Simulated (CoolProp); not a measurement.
A simple Rankine cycle with R1234ze(Z): condensing at 288.15 K, boiler at 1.41 MPa, turbine inlet 377.1 K, turbine efficiency 0.9, pump efficiency 0.6, no recuperator. Each further row changes one setting.

Values from CoolProp's reference Helmholtz-energy equation of state, Akasaka 2019.

```tsv
case	thermal efficiency (%)	net work (kJ/kg)	heat in (kJ/kg)	turbine exit temperature (K)	volume ratio over the turbine
as stated	16.5	43.7	265	298.3	(withheld)
turbine inlet 397.1 K	16.8	48.6	290	321.5	11.4
condensing temperature 280.15 K	17.9	49.2	(withheld)	290.4	(withheld)
boiler pressure 0.987 MPa	(withheld)	40.8	276	314.6	(withheld)
turbine efficiency 0.8	14.6	38.6	265	304.1	(withheld)
```

Q: Fill in the missing entries.

A: 
- as stated, volume ratio over the turbine: 12.0
- condensing temperature 280.15 K, heat in (kJ/kg): 274
- condensing temperature 280.15 K, volume ratio over the turbine: 16.0
- boiler pressure 0.987 MPa, thermal efficiency (%): 14.8
- boiler pressure 0.987 MPa, volume ratio over the turbine: 7.80
- turbine efficiency 0.8, volume ratio over the turbine: 12.2
